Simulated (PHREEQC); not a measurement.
PHREEQC input (ion-association model, phreeqc.dat):

```
SOLUTION 1
  temp 25
  units mol/kgw
  pH 7 charge
  P 0.013
  Na 0.026
END
```

Output (species under 1e-08 mol/kgw left out):

```
Initial solution 1.

-----------------------------Solution composition------------------------------

	Elements           Molality       Moles

	Na                2.600e-02   2.600e-02
	P                 1.300e-02   1.300e-02

----------------------------Description of solution----------------------------

                                       pH  =   9.325      Charge balance
                                       pe  =   4.000
    Specific Conductance (µS/cm,  25°C)  = 2160
                        Density (g/cm³)  =   0.99881
                               Volume (L)  =   1.00304
                        Activity of water  =   0.999
                 Ionic strength (mol/kgw)  =   3.838e-02
                       Mass of water (kg)  =   1.000e+00
                 Total alkalinity (eq/kg)  =   1.300e-02
                       Temperature (°C)  =  25.00
                  Electrical balance (eq)  =  -1.284e-12
 Percent error, 100*(Cat-|An|)/(Cat+|An|)  =  -0.00
                               Iterations  =   9
                                  Total H  = 1.110255e+02
                                  Total O  = 5.555824e+01

----------------------------Distribution of species----------------------------

                                               Log       Log       Log    mole V
   Species          Molality    Activity  Molality  Activity     Gamma  cm³/mol

   OH-             2.578e-05   2.136e-05    -4.589    -4.670    -0.082     -3.91
   H2O             5.551e+01   9.993e-01     1.744    -0.000     0.000     18.07
Na            2.600e-02
   Na+             2.569e-02   2.156e-02    -1.590    -1.666    -0.076     -1.25
   NaHPO4-         3.132e-04   2.640e-04    -3.504    -3.578    -0.074     36.27
P             1.300e-02
   HPO4-2          1.260e-02   6.280e-03    -1.900    -2.202    -0.302      7.33
   NaHPO4-         3.132e-04   2.640e-04    -3.504    -3.578    -0.074     36.27
   H2PO4-          5.681e-05   4.789e-05    -4.246    -4.320    -0.074     33.41
   PO4-3           3.103e-05   5.979e-06    -4.508    -5.223    -0.715    -21.88

------------------------------Saturation indices-------------------------------

  Phase               SI** log IAP   log K(298 K,   1 atm)

  H2(g)           -26.70    -29.80   -3.10  H2
  H2O(g)           -1.50     -0.00    1.50  H2O
  O2(g)           -29.89    -32.78   -2.89  O2

**For a gas, SI = log10(fugacity). Fugacity = pressure * phi / 1 atm.
  For ideal gases, phi = 1.
```

No solid was allowed to form. Rows of some solids may be left out of the saturation table. The pe isn't typed and stays at its default of 4, so the indices of metals, sulfur and redox gases mean little.
